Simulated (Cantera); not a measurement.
An adiabatic, constant-volume homogeneous reactor starts with C2H4 : O2 : N2 = 1 : 1.58 : 14.1 (molar parts), equivalence ratio 1.9, at 1400 K and 0.430 bar.

Computed with Cantera and GRI-Mech 3.0 (53 species, 325 reactions). GRI-Mech 3.0 was tuned for natural gas; its chemistry of ethylene as a main component is partial and can be far from experiment.

Predict: time of steepest temperature rise; temperature at 0.100 s; equilibrium temperature; x(O2) at 0.100 s; x(HO2) at 0.100 s; x(OH) at 0.100 s.


```json
{
  "time_of_steepest_temperature_rise": "0.163 ms",
  "temperature at 0.100 s": "2466 K",
  "equilibrium_temperature": "2466 K",
  "x(O2) at 0.100 s": "2.25e-5 (gas-phase equilibrium 2.25e-5)",
  "x(HO2) at 0.100 s": "9.17e-9 (gas-phase equilibrium 9.17e-9)",
  "x(OH) at 0.100 s": "0.000973 (gas-phase equilibrium 0.000973)"
}
```
